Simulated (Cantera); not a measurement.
Si + O2 + H2 (thermal oxidation and active oxidation of silicon)

A closed system holds: 1 mol Si, 0.0016 mol O2, a varied amount of H2, equilibrated at 1.00 bar.

Method: chemical equilibrium by Gibbs-energy minimisation in Cantera with the NASA 1993 tables (ideal gas, pure condensed phases). Candidate condensed phases: H2O, Si, SiO2; 18 gas species. Mutual solubility and eutectic melting of coexisting phases are not modelled. The tables hold silica as quartz up to 1696 K and as liquid above; real silica turns to tridymite and cristobalite and melts near 1996 K. Kinetics and transport are ignored.

Stable condensed phases:

```
T in K \ n(H2) in mol
          12  23  34  44  55  66  77  87  98 110
   1550    A   A   A   A   A   A   A   A   A   A
   1525    A   A   A   A   A   A   A   A   A   A
   1500    A   A   A   A   A   A   A   A   A   A
   1475    A   A   A   A   A   A   A   A   A   A
   1450    B   A   A   A   A   A   A   A   A   A
   1425    B   B   A   A   A   A   A   A   A   A
   1400    B   B   B   A   A   A   A   A   A   A
   1375    B   B   B   B   B   B   A   A   A   A
   1350    B   B   B   B   B   B   B   B   B   B
   1325    B   B   B   B   B   B   B   B   B   B
   1300    B   B   B   B   B   B   B   B   B   B
   1275    B   B   B   B   B   B   B   B   B   B
   1250    B   B   B   B   B   B   B   B   B   B
```

A: Si; B: Si + SiO2.
